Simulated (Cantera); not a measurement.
Cantera run, input and output.

```python
import numpy as np
import cantera as ct

gas = ct.Solution("gri30.yaml")
gas.TPX = 675, 160000, {'C2H4': 1, 'O2': 3, 'N2': 17.7}
inlet = ct.Reservoir(gas, clone=True)
gas.equilibrate("HP")  # start burning
reactor = ct.IdealGasConstPressureReactor(gas, energy="on", clone=False)
exhaust = ct.Reservoir(gas, clone=True)
tau = [0.099, 0.042, 0.018, 0.0078, 0.0033, 0.0014, 0.00061, 0.00026, 0.00011, 4.7e-05, 2e-05, 8.6e-06][0]
for a, b in ((inlet, reactor), (reactor, exhaust)):
    ct.MassFlowController(a, b, mdot=lambda t: reactor.mass / tau)
net = ct.ReactorNet([reactor])
show = ['C2H4', 'O2', 'H2O', 'CO2', 'NO']

rows = []
print(f"{'tau/s':>10s}{'T/K':>9s}" + "".join(f"{s:>11s}" for s in show))
for tau in [0.099, 0.042, 0.018, 0.0078, 0.0033, 0.0014, 0.00061, 0.00026, 0.00011, 4.7e-05, 2e-05, 8.6e-06]:
    net.initial_time = 0.0
    net.advance(30 * tau)
    before = gas.X
    net.advance(40 * tau)
    drift = np.max(np.abs(gas.X - before) / (gas.X + 1e-9))
    rows.append([gas.T, *gas[show].X, drift])
    print(f"{tau:10.3e}{gas.T:9.1f}" + "".join(f"{x:11.3e}" for x in gas[show].X))
```

It prints:

```
     tau/s      T/K       C2H4         O2        H2O        CO2         NO
 9.900e-02   2198.0  1.347e-06  5.012e-03  8.824e-02  8.158e-02  8.022e-04
 4.200e-02   2180.2  2.603e-06  6.032e-03  8.746e-02  7.976e-02  6.419e-04
 1.800e-02   2154.5  4.745e-06  7.403e-03  8.632e-02  7.727e-02  5.070e-04
 7.800e-03   2120.6  8.329e-06  9.101e-03  8.480e-02  7.417e-02  3.898e-04
 3.300e-03   2076.7  1.478e-05  1.115e-02  8.282e-02  7.046e-02  2.885e-04
 1.400e-03   2024.4  2.674e-05  1.344e-02  8.045e-02  6.642e-02  2.088e-04
 6.100e-04   1967.0  4.970e-05  1.589e-02  7.793e-02  6.224e-02  1.489e-04
 2.600e-04   1902.2  1.012e-04  1.882e-02  7.533e-02  5.741e-02  1.005e-04
 1.100e-04   1828.7  2.357e-04  2.306e-02  7.303e-02  5.067e-02  6.121e-05
 4.700e-05   1726.1  7.506e-04  3.192e-02  7.069e-02  3.806e-02  2.745e-05
 2.000e-05    675.0  4.608e-02  1.382e-01 -9.302e-16 -3.119e-16 -5.875e-20
 8.600e-06    675.0  4.608e-02  1.382e-01 -6.675e-19 -2.238e-19 -4.216e-23
```

Cantera simulation using GRI-Mech 3.0 (53 species, 325 reactions); the numbers are that mechanism's predictions, not measurements. GRI-Mech 3.0 was tuned for natural gas; its chemistry of ethylene as a main component is partial and can be far from experiment.
